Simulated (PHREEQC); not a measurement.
Part of a PHREEQC output (ion-association model, phreeqc.dat) (species under 1e-09 mol/kgw left out):

```
Initial solution 1.

-----------------------------Solution composition------------------------------

	Elements           Molality       Moles

	Cl                8.200e-02   8.200e-02
	Cu(2)             9.800e-04   9.800e-04
	S(6)              9.800e-04   9.800e-04

----------------------------Description of solution----------------------------

                                       pH  =   1.170      Charge balance
                                       pe  =   4.000
    Specific Conductance (µS/cm,  25°C)  = 29355
                        Density (g/cm³)  =   0.99868
                               Volume (L)  =   1.00448
                        Activity of water  =   0.997
                 Ionic strength (mol/kgw)  =   8.423e-02
                       Mass of water (kg)  =   1.000e+00
                 Total alkalinity (eq/kg)  =  -8.200e-02
                       Temperature (°C)  =  25.00
                  Electrical balance (eq)  =   4.802e-13
 Percent error, 100*(Cat-|An|)/(Cat+|An|)  =   0.00
                               Iterations  =   9
                                  Total H  = 1.110944e+02
                                  Total O  = 5.551014e+01

----------------------------Distribution of species----------------------------

                                               Log       Log       Log    mole V
   Species          Molality    Activity  Molality  Activity     Gamma  cm³/mol

   H+              8.125e-02   6.764e-02    -1.090    -1.170    -0.080      0.00
   H2O             5.551e+01   9.972e-01     1.744    -0.001     0.000     18.07
Cl            8.200e-02
   Cl-             8.191e-02   6.380e-02    -1.087    -1.195    -0.109     18.32
   CuCl+           8.208e-05   6.414e-05    -4.086    -4.193    -0.107      0.91
   CuCl2           2.155e-06   2.197e-06    -5.666    -5.658     0.008     31.02
Cu(2)         9.800e-04
   Cu+2            8.891e-04   3.735e-04    -3.051    -3.428    -0.377    -26.00
   CuCl+           8.208e-05   6.414e-05    -4.086    -4.193    -0.107      0.91
   CuSO4           6.709e-06   6.840e-06    -5.173    -5.165     0.008     13.09
   CuCl2           2.155e-06   2.197e-06    -5.666    -5.658     0.008     31.02
S(6)          9.800e-04
   HSO4-           7.457e-04   5.898e-04    -3.127    -3.229    -0.102     40.51
   SO4-2           2.276e-04   8.970e-05    -3.643    -4.047    -0.404     15.49
   CuSO4           6.709e-06   6.840e-06    -5.173    -5.165     0.008     13.09

------------------------------Saturation indices-------------------------------

  Phase               SI** log IAP   log K(298 K,   1 atm)

  H2(g)           -10.39    -13.49   -3.10  H2
  H2O(g)           -1.50     -0.00    1.50  H2O
  O2(g)           -62.51    -65.40   -2.89  O2

**For a gas, SI = log10(fugacity). Fugacity = pressure * phi / 1 atm.
  For ideal gases, phi = 1.
```

Task: What share of the Cu does its main species hold, and what mean charge does dissolved Cu carry?

Result: Cu+2 holds 91 % of the Cu; over all its species the charge per Cu is 1.90.

This is a speciation only: nothing precipitates in the calculation. Rows of some solids may be left out of the saturation table. The pe isn't typed and stays at its default of 4, so the indices of metals, sulfur and redox gases mean little.
